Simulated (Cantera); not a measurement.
A closed system holds: 1 mol CHF3, 0.17 mol H2, equilibrated at 0.290 bar.

Points: T (K) = 2500, 3000, 3500, 4000, 4500, 5000.

Cantera's Mixture.equilibrate('TP', solver="vcs", rtol=1e-11, max_steps=5000) on the NASA tables stopped like this:

```
T = 2500 K  P = 29000 Pa  gas = 2.046 mol
   x: HF 6.548e-01  CF2 1.688e-01  CF4 9.256e-02  F 7.155e-02  CF3 9.795e-03  CF 2.337e-03  H 4.168e-05  CHF3 1.972e-05  C2F2 1.729e-05  C2F4 1.534e-05  C3 1.714e-06  C2HF 1.155e-06
   condensed (mol): C(gr) 0.4401
ERROR: FAILURE its = 5001!

*******************************************************************************
CanteraError thrown by MultiPhase::equilibrate:
VCS solver failed. Return code: -1
*******************************************************************************
```

**Question.** What got this run through?

**Answer.** Several could match; the one computed here: The failure is numerical, not chemical. The same input converged with solver="gibbs", rtol=1e-10, max_steps=50000, and the result passed a check of the equilibrium conditions:
```
T = 2500 K  P = 29000 Pa  gas = 2.046 mol
   x: HF 6.548e-01  CF2 1.688e-01  CF4 9.256e-02  F 7.155e-02  CF3 9.795e-03  CF 2.337e-03  H 4.168e-05  CHF3 1.972e-05  C2F2 1.729e-05  C2F4 1.534e-05  C3 1.714e-06  C2HF 1.155e-06
   condensed (mol): C(gr) 0.4401
T = 3000 K  P = 29000 Pa  gas = 2.595 mol
   x: HF 5.154e-01  F 2.939e-01  CF2 1.514e-01  CF 3.400e-02  CF3 1.931e-03  C3 1.076e-03  CF4 9.942e-04  H 9.333e-04  C 1.748e-04  C2 1.093e-04  C2F2 8.495e-05  C2HF 2.177e-05  C5 1.969e-05  H2 1.013e-05  C2H 9.978e-06  F2 3.868e-06  C4 3.635e-06  CHF3 2.346e-06  C2F4 1.500e-06
   condensed (mol): C(gr) 0.5009
T = 3500 K  P = 29000 Pa  gas = 3.2 mol
   x: HF 4.010e-01  F 3.948e-01  CF 8.866e-02  C3 5.302e-02  CF2 2.638e-02  H 1.646e-02  C 8.269e-03  C2 7.358e-03  C5 2.313e-03  C2H 7.250e-04  C4 4.979e-04  H2 2.252e-04  C2HF 1.053e-04  CF3 5.633e-05  C2F2 4.043e-05  C2H2,acetylene 3.151e-05  CH 1.484e-05  CF+ 2.958e-06  F2 2.596e-06  F- 2.155e-06  C4H2 1.836e-06  CF4 1.798e-06
   condensed (mol): none
T = 4000 K  P = 29000 Pa  gas = 3.807 mol
   x: F 4.830e-01  HF 2.415e-01  H 1.061e-01  CF 5.879e-02  C 4.964e-02  C3 3.595e-02  C2 1.909e-02  CF2 2.254e-03  C2H 1.494e-03  H2 1.285e-03  C5 3.376e-04  C4 2.476e-04  CH 1.258e-04  C2H2,acetylene 3.701e-05  C2HF 2.790e-05  CF+ 1.206e-05  Electron 6.768e-06  F- 4.714e-06  C2F2 2.469e-06  F2 1.830e-06  CF3 1.241e-06
   condensed (mol): none
T = 4500 K  P = 29000 Pa  gas = 4.721 mol
   x: F 5.377e-01  H 2.097e-01  C 1.293e-01  HF 7.135e-02  CF 2.608e-02  C2 1.670e-02  C3 7.146e-03  H2 1.066e-03  C2H 5.061e-04  CH 1.987e-04  CF2 1.935e-04  CF+ 3.267e-05  Electron 2.884e-05  C4 2.531e-05  C5 8.522e-06  F- 5.541e-06  C2H2,acetylene 3.787e-06  C+ 2.222e-06  C2HF 1.829e-06  F2 1.248e-06
   condensed (mol): none
T = 5000 K  P = 29000 Pa  gas = 5.174 mol
   x: F 5.549e-01  H 2.411e-01  C 1.722e-01  HF 1.691e-02  CF 7.931e-03  C2 5.731e-03  C3 4.650e-04  H2 4.075e-04  CH 1.181e-04  Electron 7.526e-05  C2H 5.418e-05  CF+ 5.306e-05  C+ 2.670e-05  CF2 1.503e-05  F- 4.755e-06
   condensed (mol): none
```

The gas is ideal and each condensed phase is pure. The tables' values for C2F4 are old estimates; treat these amounts as uncertain. Gases not in the tables: C2F6 and larger saturated fluorocarbons.
